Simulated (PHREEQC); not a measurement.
PHREEQC input (ion-association model, phreeqc.dat):

```
SOLUTION 1
  temp 60
  units mmol/kgw
  pH 7 charge
  F 14.15
  K 0.15
  Si 0.0037
  P 0.15
END
```

Output (species under 1e-12 mol/kgw left out):

```
Initial solution 1.

-----------------------------Solution composition------------------------------

	Elements           Molality       Moles

	F                 1.415e-02   1.415e-02
	K                 1.500e-04   1.500e-04
	P                 1.500e-04   1.500e-04
	Si                3.700e-06   3.700e-06

----------------------------Description of solution----------------------------

                                       pH  =   2.689      Charge balance
                                       pe  =   4.000
    Specific Conductance (µS/cm,  60°C)  = 1622
                        Density (g/cm³)  =   0.98333
                               Volume (L)  =   1.01726
                        Activity of water  =   1.000
                 Ionic strength (mol/kgw)  =   2.312e-03
                       Mass of water (kg)  =   1.000e+00
                 Total alkalinity (eq/kg)  =  -1.415e-02
                       Temperature (°C)  =  60.00
                  Electrical balance (eq)  =  -3.565e-18
 Percent error, 100*(Cat-|An|)/(Cat+|An|)  =  -0.00
                               Iterations  =  11
                                  Total H  = 1.110269e+02
                                  Total O  = 5.550682e+01

----------------------------Distribution of species----------------------------

                                               Log       Log       Log    mole V
   Species          Molality    Activity  Molality  Activity     Gamma  cm³/mol

   H+              2.158e-03   2.047e-03    -2.666    -2.689    -0.023      0.00
   OH-             4.993e-11   4.715e-11   -10.302   -10.327    -0.025     -3.93
   H2O             5.551e+01   9.997e-01     1.744    -0.000     0.000     18.32
F             1.415e-02
   HF              1.183e-02   1.183e-02    -1.927    -1.927     0.000     13.56
   F-              2.086e-03   1.970e-03    -2.681    -2.706    -0.025     -1.77
   HF2-            1.084e-04   1.024e-04    -3.965    -3.990    -0.025     22.62
   SiF6-2          3.666e-06   2.931e-06    -5.436    -5.533    -0.097     42.98
K             1.500e-04
   K+              1.500e-04   1.417e-04    -3.824    -3.849    -0.025      9.74
   KHPO4-          1.059e-12   1.002e-12   -11.975   -11.999    -0.024     36.20
P             1.500e-04
   H2PO4-          1.061e-04   1.003e-04    -3.974    -3.998    -0.024     32.20
   H3PO4           4.391e-05   4.393e-05    -4.357    -4.357     0.000     48.67
   HPO4-2          4.537e-09   3.628e-09    -8.343    -8.440    -0.097      4.76
   KHPO4-          1.059e-12   1.002e-12   -11.975   -11.999    -0.024     36.20
Si            3.700e-06
   SiF6-2          3.666e-06   2.931e-06    -5.436    -5.533    -0.097     42.98
   H4SiO4          3.365e-08   3.367e-08    -7.473    -7.473     0.000     50.07

------------------------------Saturation indices-------------------------------

  Phase               SI** log IAP   log K(333 K,   1 atm)

  Chalcedony       -4.28     -7.47   -3.19  SiO2
  H2(g)           -13.52    -16.66   -3.14  H2
  H2O(g)           -0.71     -0.00    0.71  H2O
  O2(g)           -45.88    -48.95   -3.06  O2
  Quartz           -3.95     -7.47   -3.52  SiO2
  SiO2(a)          -5.02     -7.47   -2.45  SiO2

**For a gas, SI = log10(fugacity). Fugacity = pressure * phi / 1 atm.
  For ideal gases, phi = 1.
```

This is a speciation only: nothing precipitates in the calculation. Complexes and solids missing from the database can't appear. At this temperature some constants are extrapolated from 25 °C, and those without enthalpy data are left unchanged. SiF6-2 is the database's only silicon fluoride. Rows of some solids may be left out of the saturation table. The pe isn't typed and stays at its default of 4, so the indices of metals, sulfur and redox gases mean little. The printed conductance leaves out ions that have no diffusion coefficient in the database. Solids whose constants lack an enthalpy keep their 25 °C log K in the table.
